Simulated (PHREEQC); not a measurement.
Part of a PHREEQC output (ion-association model, phreeqc.dat) (species under 1e-09 mol/kgw left out):

```
Initial solution 1.

-----------------------------Solution composition------------------------------

	Elements           Molality       Moles

	Ca                3.240e-03   3.240e-03
	Cl                1.560e-02   1.560e-02
	Cu(2)             2.470e-04   2.470e-04
	K                 1.570e-02   1.570e-02
	Mg                2.330e-02   2.330e-02
	Na                8.530e-03   8.530e-03
	S(6)              3.840e-02   3.840e-02
	Zn                3.790e-04   3.790e-04

----------------------------Description of solution----------------------------

                                       pH  =   2.110
                                       pe  =  11.800
    Specific Conductance (µS/cm,  11°C)  = 6344
                        Density (g/cm³)  =   1.00478
                               Volume (L)  =   1.00102
                        Activity of water  =   0.998
                 Ionic strength (mol/kgw)  =   1.074e-01
                       Mass of water (kg)  =   1.000e+00
                 Total alkalinity (eq/kg)  =  -1.541e-02
                       Temperature (°C)  =  11.00
                  Electrical balance (eq)  =   1.570e-03
 Percent error, 100*(Cat-|An|)/(Cat+|An|)  =   1.16
                               Iterations  =   7
                                  Total H  = 1.110278e+02
                                  Total O  = 5.565982e+01

----------------------------Distribution of species----------------------------

                                               Log       Log       Log    mole V
   Species          Molality    Activity  Molality  Activity     Gamma  cm³/mol

   H+              9.403e-03   7.762e-03    -2.027    -2.110    -0.083      0.00
   H2O             5.551e+01   9.982e-01     1.744    -0.001     0.000     18.02
Ca            3.240e-03
   Ca+2            2.123e-03   8.295e-04    -2.673    -3.081    -0.408    -17.78
   CaSO4           1.057e-03   1.084e-03    -2.976    -2.965     0.011      6.85
   CaHSO4+         5.929e-05   4.634e-05    -4.227    -4.334    -0.107     (0)
Cl            1.560e-02
   Cl-             1.560e-02   1.194e-02    -1.807    -1.923    -0.116     17.69
   ZnCl+           1.762e-06   1.354e-06    -5.754    -5.868    -0.114    -31.22
   CuCl+           1.259e-06   9.673e-07    -5.900    -6.014    -0.114      5.43
   ZnCl2           1.557e-08   1.596e-08    -7.808    -7.797     0.011    136.17
   CuCl2           5.164e-09   5.293e-09    -8.287    -8.276     0.011     10.79
Cu(2)         2.470e-04
   Cu+2            1.545e-04   6.177e-05    -3.811    -4.209    -0.398    -25.96
   CuSO4           9.121e-05   9.349e-05    -4.040    -4.029     0.011     10.92
   CuCl+           1.259e-06   9.673e-07    -5.900    -6.014    -0.114      5.43
   CuCl2           5.164e-09   5.293e-09    -8.287    -8.276     0.011     10.79
K             1.570e-02
   K+              1.505e-02   1.149e-02    -1.822    -1.940    -0.117      8.67
   KSO4-           6.505e-04   5.125e-04    -3.187    -3.290    -0.104     33.83
Mg            2.330e-02
   Mg+2            1.529e-02   6.229e-03    -1.815    -2.206    -0.390    -20.66
   MgSO4           8.005e-03   8.206e-03    -2.097    -2.086     0.011      5.18
Na            8.530e-03
   Na+             8.223e-03   6.457e-03    -2.085    -2.190    -0.105     -1.96
   NaSO4-          3.071e-04   2.419e-04    -3.513    -3.616    -0.104     16.50
S(6)          3.840e-02
   SO4-2           2.209e-02   8.204e-03    -1.656    -2.086    -0.430     12.97
   MgSO4           8.005e-03   8.206e-03    -2.097    -2.086     0.011      5.18
   HSO4-           5.946e-03   4.647e-03    -2.226    -2.333    -0.107     39.26
   CaSO4           1.057e-03   1.084e-03    -2.976    -2.965     0.011      6.85
   KSO4-           6.505e-04   5.125e-04    -3.187    -3.290    -0.104     33.83
   NaSO4-          3.071e-04   2.419e-04    -3.513    -3.616    -0.104     16.50
   ZnSO4           1.349e-04   1.383e-04    -3.870    -3.859     0.011     24.51
   CuSO4           9.121e-05   9.349e-05    -4.040    -4.029     0.011     10.92
   CaHSO4+         5.929e-05   4.634e-05    -4.227    -4.334    -0.107     (0)
   Zn(SO4)2-2      2.766e-05   1.032e-05    -4.558    -4.986    -0.428    -25.70
Zn            3.790e-04
   Zn+2            2.147e-04   8.050e-05    -3.668    -4.094    -0.426    -23.69
   ZnSO4           1.349e-04   1.383e-04    -3.870    -3.859     0.011     24.51
   Zn(SO4)2-2      2.766e-05   1.032e-05    -4.558    -4.986    -0.428    -25.70
   ZnCl+           1.762e-06   1.354e-06    -5.754    -5.868    -0.114    -31.22
   ZnCl2           1.557e-08   1.596e-08    -7.808    -7.797     0.011    136.17

------------------------------Saturation indices-------------------------------

  Phase               SI** log IAP   log K(284 K,   1 atm)

  Gypsum           -0.58     -5.17   -4.59  CaSO4:2H2O
  H2(g)           -27.85    -30.91   -3.06  H2
  H2O(g)           -1.88     -0.00    1.88  H2O
  Halite           -5.67     -4.11    1.56  NaCl
  O2(g)           -32.53    -35.31   -2.78  O2
  Sylvite          -4.69     -3.86    0.83  KCl
  Zn(OH)2(e)      -11.38      0.12   11.50  Zn(OH)2

**For a gas, SI = log10(fugacity). Fugacity = pressure * phi / 1 atm.
  For ideal gases, phi = 1.
```

Q: What share of the Mg does its main species hold, and what mean charge does dissolved Mg carry?

A: Mg+2 holds 66 % of the Mg; over all its species the charge per Mg is 1.31.

This is a speciation only: nothing precipitates in the calculation. At this temperature some constants are extrapolated from 25 °C, and those without enthalpy data are left unchanged. Rows of some solids may be left out of the saturation table. Solids whose constants lack an enthalpy keep their 25 °C log K in the table.
